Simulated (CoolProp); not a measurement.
A single-stage vapour-compression cycle with the fluid: evaporating at 250.15 K (dew point), condensing at 309.15 K (bubble point), superheat 0 K, subcooling 5 K, compressor efficiency 0.9, no pressure losses. The same conditions are run with several fluids, on thermodynamics alone (safety and materials aside).

Values from CoolProp's reference Helmholtz-energy equation of state of each fluid (n-perfluorobutane: Gao 2022; R1234ze(E): Thol 2016; dimethyl ether: Wu 2011; carbonyl sulfide: Lemmon 2006; sulfur hexafluoride: Guder 2009; R410A: Lemmon 2003). Blends and air are pseudo-pure fits.

Question: Rank n-perfluorobutane, R1234ze(E), dimethyl ether, carbonyl sulfide, sulfur hexafluoride, R410A by cooling COP, highest first.

Answer: dimethyl ether (3.13), carbonyl sulfide (3.05), R1234ze(E) (2.93), R410A (2.83), n-perfluorobutane (2.24), sulfur hexafluoride (1.99)

```
fluid                pressure ratio  discharge temperature (K)  refrigerating effect (kJ/kg)  volumetric capacity (kJ/m³)
-------------------  --------------  -------------------------  ----------------------------  ---------------------------
n-perfluorobutane              9.38                      309.2                          44.0                          206
R1234ze(E)                     8.10                      312.7                           126                          607
dimethyl ether                 7.32                      336.1                           336                          848
carbonyl sulfide               5.43                      367.1                           219                         2070
sulfur hexafluoride            4.86                      314.0                          40.6                         2080
R410A                          6.17                      342.4                           163                         2250
```

The compression ends wet for: n-perfluorobutane.
